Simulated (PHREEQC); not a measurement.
Part of a PHREEQC output (ion-association model, phreeqc.dat) (species under 1e-09 mol/kgw left out):

```
Initial solution 1.

-----------------------------Solution composition------------------------------

	Elements           Molality       Moles

	Cl                1.300e-02   1.300e-02
	Cu(2)             6.500e-03   6.500e-03
	Na                1.100e-01   1.100e-01
	S(6)              6.000e-02   6.000e-02

----------------------------Description of solution----------------------------

                                       pH  =   2.412      Charge balance
                                       pe  =   4.000
    Specific Conductance (µS/cm,  25°C)  = 11577
                        Density (g/cm³)  =   1.01835
                               Volume (L)  =   0.99099
                        Activity of water  =   0.997
                 Ionic strength (mol/kgw)  =   1.633e-01
                       Mass of water (kg)  =   1.000e+00
                 Total alkalinity (eq/kg)  =  -1.000e-02
                       Temperature (°C)  =  25.00
                           Pressure (atm)  = 300.00
                  Electrical balance (eq)  =  -3.941e-13
 Percent error, 100*(Cat-|An|)/(Cat+|An|)  =  -0.00
                               Iterations  =   9
                                  Total H  = 1.110224e+02
                                  Total O  = 5.574622e+01

----------------------------Distribution of species----------------------------

                                               Log       Log       Log    mole V
   Species          Molality    Activity  Molality  Activity     Gamma  cm³/mol

   H+              4.794e-03   3.873e-03    -2.319    -2.412    -0.093      0.00
   H2O             5.551e+01   9.969e-01     1.744    -0.001     0.000     17.83
Cl            1.300e-02
   Cl-             1.296e-02   9.510e-03    -1.887    -2.022    -0.134     18.57
   CuCl+           4.192e-05   3.088e-05    -4.378    -4.510    -0.133      1.05
   CuCl2           1.321e-07   1.372e-07    -6.879    -6.863     0.016     31.02
Cu(2)         6.500e-03
   Cu+2            3.668e-03   1.294e-03    -2.436    -2.888    -0.452    -23.27
   CuSO4           2.790e-03   2.897e-03    -2.554    -2.538     0.016     13.09
   CuCl+           4.192e-05   3.088e-05    -4.378    -4.510    -0.133      1.05
   CuCl2           1.321e-07   1.372e-07    -6.879    -6.863     0.016     31.02
   CuOH+           4.231e-09   3.117e-09    -8.374    -8.506    -0.133     (0)
Na            1.100e-01
   Na+             1.027e-01   7.820e-02    -0.988    -1.107    -0.118     -0.11
   NaSO4-          7.286e-03   5.548e-03    -2.138    -2.256    -0.118     15.34
S(6)          6.000e-02
   SO4-2           4.472e-02   1.430e-02    -1.350    -1.845    -0.495     14.60
   NaSO4-          7.286e-03   5.548e-03    -2.138    -2.256    -0.118     15.34
   HSO4-           5.206e-03   3.949e-03    -2.283    -2.404    -0.120     40.00
   CuSO4           2.790e-03   2.897e-03    -2.554    -2.538     0.016     13.09

------------------------------Saturation indices-------------------------------

  Phase               SI** log IAP   log K(298 K, 300 atm)

  H2(g)           -12.87    -16.12   -3.25  H2
  H2O(g)           -1.41     -0.00    1.41  H2O
  Halite           -4.74     -3.13    1.62  NaCl
  O2(g)           -57.35    -60.40   -3.05  O2

**For a gas, SI = log10(fugacity). Fugacity = pressure * phi / 1 atm.
  For ideal gases, phi = 1.
```

Q: What share of the S does its main species hold, and what mean charge does dissolved S carry?

A: SO4-2 holds 75 % of the S; over all its species the charge per S is -1.70.

No solid was allowed to form. Under pressure, the constants of complexes without a molar volume in the database are unreliable. Rows of some solids may be left out of the saturation table. The pe isn't typed and stays at its default of 4, so the indices of metals, sulfur and redox gases mean little. Solids without a molar volume get a wrong pressure term in the table.
